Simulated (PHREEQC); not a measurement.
Dissolve 0.0057 mol ZnSO4, 0.012 mol NaOH and 3.2e-05 mol MnSO4 per kg of water at 20 °C. Closed to the air; pH follows from the charge balance.

The numbers come from PHREEQC with the ion-association model, wateq4f.dat.

Q: Give the saturation index SI = log(IAP/K) of Pyrochroite (Mn(OH)2), Zn4(OH)6SO4 (Zn4(OH)6SO4), Zn(OH)2-a (Zn(OH)2), Zn(OH)2-e (Zn(OH)2), Zincite(c) (ZnO), before anything precipitates. Which could form?

A: Pyrochroite +0.61; Zn4(OH)6SO4 +6.89; Zn(OH)2-a +2.17; Zn(OH)2-e +3.12; Zincite(c) +3.21. Supersaturated: Pyrochroite, Zn4(OH)6SO4, Zn(OH)2-a, Zn(OH)2-e, Zincite(c). (pH 10.36.)

A positive SI says that a solid can form, not how fast.
